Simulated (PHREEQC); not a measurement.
Part of a PHREEQC output (Pitzer model, pitzer.dat) (species under 1e-09 mol/kgw left out):

```
Initial solution 1.

-----------------------------Solution composition------------------------------

	Elements           Molality       Moles

	Cl                6.300e-01   6.300e-01
	K                 4.500e-01   4.500e-01
	Na                2.200e-01   2.200e-01
	S(6)              2.250e-01   2.250e-01

----------------------------Description of solution----------------------------

                                       pH  =   0.630      Charge balance
                                       pe  =   4.000
    Specific Conductance (µS/cm,  10°C)  = 88607
                        Density (g/cm³)  =   1.04349
                               Volume (L)  =   1.02255
                        Activity of water  =   0.971
                 Ionic strength (mol/kgw)  =   1.042e+00
                       Mass of water (kg)  =   1.000e+00
                 Total alkalinity (eq/kg)  =  -4.100e-01
                       Temperature (°C)  =  10.00
                  Electrical balance (eq)  =  -8.726e-11
 Percent error, 100*(Cat-|An|)/(Cat+|An|)  =  -0.00
                               Iterations  =  20
                         Gamma iterations  =   4
                      Osmotic coefficient  =   0.89780
                         Density of water  =   0.99970
                                  Total H  = 1.114224e+02
                                  Total O  = 5.640622e+01

----------------------------Distribution of species----------------------------

                                                    MacInnes  MacInnes
                                MacInnes       Log       Log       Log    mole V
   Species          Molality    Activity  Molality  Activity     Gamma  cm³/mol

   H+              2.783e-01   2.347e-01    -0.556    -0.630    -0.074      0.00
   H2O             5.551e+01   9.713e-01     1.744    -0.013     0.000     18.02
Cl            6.300e-01
   Cl-             6.300e-01   3.742e-01    -0.201    -0.427    -0.226     18.22
K             4.500e-01
   K+              4.500e-01   2.809e-01    -0.347    -0.551    -0.205      9.32
Na            2.200e-01
   Na+             2.200e-01   1.525e-01    -0.658    -0.817    -0.159     -1.09
S(6)          2.250e-01
   HSO4-           1.317e-01   7.907e-02    -0.880    -1.102    -0.222     39.68
   SO4-2           9.329e-02   5.305e-03    -1.030    -2.275    -1.245     17.06

------------------------------Saturation indices-------------------------------

  Phase               SI** log IAP   log K(283 K,   1 atm)

  Arcanite         -1.27     -3.38   -2.11  K2SO4
  Glaserite        -2.99     -7.02   -4.04  NaK3(SO4)2
  H2O(g)           -1.92     -0.01    1.91  H2O
  Halite           -2.78     -1.24    1.54  NaCl
  Mirabilite       -2.07     -4.04   -1.97  Na2SO4:10H2O
  Misenite        -13.31    -24.12  -10.81  K8H6(SO4)7
  Sylvite          -1.69     -0.98    0.71  KCl
  Thenardite       -3.68     -3.91   -0.23  Na2SO4

**For a gas, SI = log10(fugacity). Fugacity = pressure * phi / 1 atm.
  For ideal gases, phi = 1.
```

### Question
What share of the S does its main species hold, and what mean charge does dissolved S carry?

### Answer
HSO4- holds 59 % of the S; over all its species the charge per S is -1.41.

This is a speciation only: nothing precipitates in the calculation. In brines, pH and single-ion activities rest on the MacInnes convention. Away from 25 °C the constants follow the database's enthalpies or fits; those with neither stay at their 25 °C values. Rows of some solids may be left out of the saturation table. The pe isn't typed and stays at its default of 4, so the indices of metals, sulfur and redox gases mean little. Solids whose constants lack an enthalpy keep their 25 °C log K in the table.
